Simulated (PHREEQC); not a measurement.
0.027 mol of Pyrite (FeS2) reacts with 1 kg of water at 25 °C by the database's rate law, with log area 2 (m² per mol), exponents 0.67, 0.5 (O2) and -0.11 (H+). O2 is buffered at 0.21 atm. No CO2 enters from the air. No other solid was allowed to form.

Equilibrium calculation in PHREEQC: ion-association model, phreeqc.dat.

| time (s) | pH | dissolved Fe (mol/kgw) | dissolved S (mol/kgw) |
|---|---|---|---|
| 62500 | 3.87 | 5.21e-5 | 0.000104 |
| 125000 | 3.63 | 9.78e-5 | 0.000196 |
| 187500 | 3.50 | 0.000141 | 0.000283 |
| 250000 | 3.41 | 0.000184 | 0.000368 |
| 312500 | 3.34 | 0.000225 | 0.000451 |
| 375000 | 3.29 | 0.000266 | 0.000532 |
| 437500 | 3.25 | 0.000307 | 0.000613 |
| 500000 | 3.21 | 0.000346 | 0.000693 |
| 562500 | 3.18 | 0.000386 | 0.000772 |
| 625000 | 3.15 | 0.000425 | 0.000850 |
| 687500 | 3.12 | 0.000464 | 0.000927 |
| 750000 | 3.10 | 0.000502 | 0.00100 |
| 812500 | 3.08 | 0.000540 | 0.00108 |
| 875000 | 3.06 | 0.000579 | 0.00116 |
| 937500 | 3.04 | 0.000616 | 0.00123 |
| 1000000 | 3.03 | 0.000654 | 0.00131 |

Along this series the solution becomes supersaturated in solids that the run did not let form, among them Goethite. Species that the database lacks are ignored.
